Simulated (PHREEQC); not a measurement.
## Reverse-osmosis permeate: an equilibrium model

Synthetic water in mg/kgw, 25 °C, pH 6.32, pe 11.1:

| constituent | mg/kgw |
|---|---|
| Na | 0.477 |
| K | 0.237 |
| Ca | 1.67 |
| Mg | 0.536 |
| Cl | 3.45 |
| S(6) as SO4 | 1.75 |
| Alkalinity as HCO3 | 1.17 |
| Ni | 0.000943 |
| N(5) as NO3 | 0.0106 |
| Li | 0.00209 |
| Zn | 0.0019 |
| Ba | 0.0076 |

Valence states are taken as typed.

All values are PHREEQC results (ion-association model, wateq4f.dat), not measurements.

Each row changes one thing in this solution. No solid was allowed to form.

| case | CaSO4 (mol/kgw) | MgSO4 (mol/kgw) | CaHCO3+ (mol/kgw) | MgHCO3+ (mol/kgw) | CO3-2 (mol/kgw) | NaSO4- (mol/kgw) | SI of Barite (BaSO4) | SI of Gypsum (CaSO4:2H2O) |
|---|---|---|---|---|---|---|---|---|
| as made | 1.30e-7 | 8.05e-8 | 9.69e-9 | 4.70e-9 | 2.03e-9 | 1.75e-9 | -2.10 | -4.61 |
| K from 0.237 to 0.711 mg/kgw | 1.29e-7 | 8.04e-8 | 9.68e-9 | 4.70e-9 | 2.03e-9 | … | -2.10 | -4.61 |
| temperature from 25 to 85 °C at the same typed pH | 2.00e-7 | 2.79e-7 | 1.42e-8 | … | 3.13e-9 | … | … | -4.46 |
| K from 0.237 to 0.118 mg/kgw | 1.30e-7 | … | 9.69e-9 | 4.70e-9 | 2.03e-9 | 1.75e-9 | -2.10 | -4.61 |

Q: What belongs in the gaps?

A: 
- K from 0.237 to 0.711 mg/kgw, NaSO4- (mol/kgw): 1.74e-9
- temperature from 25 to 85 °C at the same typed pH, MgHCO3+ (mol/kgw): 7.76e-9
- temperature from 25 to 85 °C at the same typed pH, NaSO4- (mol/kgw): 2.34e-9
- temperature from 25 to 85 °C at the same typed pH, SI of Barite (BaSO4): -2.56
- K from 0.237 to 0.118 mg/kgw, MgSO4 (mol/kgw): 8.06e-8

Complexes and solids missing from the database can't appear. Away from 25 °C the constants follow the database's enthalpies or fits; those with neither stay at their 25 °C values.
